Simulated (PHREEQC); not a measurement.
Part of a PHREEQC output (ion-association model, wateq4f.dat) (species under 1e-09 mol/kgw left out):

```
Initial solution 1.

-----------------------------Solution composition------------------------------

	Elements           Molality       Moles

	Ag                3.400e-04   3.400e-04
	Mg                5.500e-01   5.500e-01
	N(5)              1.134e+00   1.134e+00
	S(6)              1.700e-04   1.700e-04
	Sr                1.700e-02   1.700e-02

----------------------------Description of solution----------------------------

                                       pH  =   6.059      Charge balance
                                       pe  =   4.000
                        Activity of water  =   0.971
                 Ionic strength (mol/kgw)  =   1.701e+00
                       Mass of water (kg)  =   1.000e+00
                 Total alkalinity (eq/kg)  =   1.089e-16
                       Temperature (°C)  =  25.00
                  Electrical balance (eq)  =  -6.391e-14
 Percent error, 100*(Cat-|An|)/(Cat+|An|)  =  -0.00
                               Iterations  =   5
                                  Total H  = 1.110124e+02
                                  Total O  = 5.890890e+01

----------------------------Distribution of species----------------------------

                                               Log       Log       Log    mole V
   Species          Molality    Activity  Molality  Activity     Gamma  cm³/mol

   H+              1.196e-06   8.722e-07    -5.922    -6.059    -0.137      0.00
   OH-             2.057e-08   1.115e-08    -7.687    -7.953    -0.266     (0)
   H2O             5.551e+01   9.711e-01     1.744    -0.013     0.000     18.07
Ag            3.400e-04
   Ag+             2.861e-04   2.680e-04    -3.544    -3.572    -0.028     (0)
   AgNO3           5.389e-05   7.972e-05    -4.268    -4.098     0.170     (0)
   AgSO4-          2.400e-08   2.248e-08    -7.620    -7.648    -0.028     (0)
Mg            5.500e-01
   Mg+2            5.499e-01   1.940e-01    -0.260    -0.712    -0.453     (0)
   MgSO4           1.323e-04   1.957e-04    -3.879    -3.709     0.170     (0)
   MgOH+           1.175e-06   7.840e-07    -5.930    -6.106    -0.176     (0)
N(5)          1.134e+00
   NO3-            1.134e+00   5.801e-01     0.055    -0.236    -0.291     (0)
   AgNO3           5.389e-05   7.972e-05    -4.268    -4.098     0.170     (0)
S(6)          1.700e-04
   MgSO4           1.323e-04   1.957e-04    -3.879    -3.709     0.170     (0)
   SO4-2           3.537e-05   4.303e-06    -4.451    -5.366    -0.915     (0)
   SrSO4           2.356e-06   3.485e-06    -5.628    -5.458     0.170     (0)
   AgSO4-          2.400e-08   2.248e-08    -7.620    -7.648    -0.028     (0)
Sr            1.700e-02
   Sr+2            1.700e-02   4.153e-03    -1.770    -2.382    -0.612     (0)
   SrSO4           2.356e-06   3.485e-06    -5.628    -5.458     0.170     (0)

------------------------------Saturation indices-------------------------------

  Phase               SI** log IAP   log K(298 K,   1 atm)

  Ag2O             -7.62      4.96   12.58  Ag2O
  AgMetal           5.94     -7.57  -13.51  Ag
  Brucite          -5.46     11.38   16.84  Mg(OH)2
  Celestite        -1.12     -7.75   -6.63  SrSO4
  Epsomite         -4.03     -6.17   -2.14  MgSO4:7H2O
  H2(g)           -20.12    -23.27   -3.15  H2
  H2O(g)           -1.52     -0.01    1.51  H2O
  O2(g)           -42.98    -45.87   -2.89  O2

**For a gas, SI = log10(fugacity). Fugacity = pressure * phi / 1 atm.
  For ideal gases, phi = 1.
```

Problem. What share of the Ag does its main species hold, and what mean charge does dissolved Ag carry?

Solution. Ag+ holds 84 % of the Ag; over all its species the charge per Ag is 0.84.

No solid was allowed to form. Caution: at this ionic strength the ion-association model is outside its range; a Pitzer model would be the better tool where its parameters exist. Rows of some solids may be left out of the saturation table. The pe isn't typed and stays at its default of 4, so the indices of metals, sulfur and redox gases mean little.
